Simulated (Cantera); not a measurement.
Source: NASA polynomial tables (part measured, part estimated), evaluated in Cantera. Values are per mole of reaction as written; species without (g) are pure solids or liquids, kept so even where they would boil at 1 bar.

Problem. Between 300 and 773 K, where is each reaction favourable under standard conditions?
- 2 Li(g) + 2 NH4Cl = H2(g) + 2 LiCl + 2 NH3(g)
- 8 NH3(g) + 6 LiCl = 6 Li + N2(g) + 6 NH4Cl

Solution. 
- 2 Li(g) + 2 NH4Cl = H2(g) + 2 LiCl + 2 NH3(g): ΔG° is -648 kJ at 300 K and -715 kJ at 773 K; it stays negative (K > 1). ΔH° is -616 kJ and ΔS° 128 J/K at 773 K.
- 8 NH3(g) + 6 LiCl = 6 Li + N2(g) + 6 NH4Cl: ΔG° is 1218 kJ at 300 K and 1604 kJ at 773 K; it stays positive (K < 1). ΔH° is 1041 kJ and ΔS° -729 J/K at 773 K.
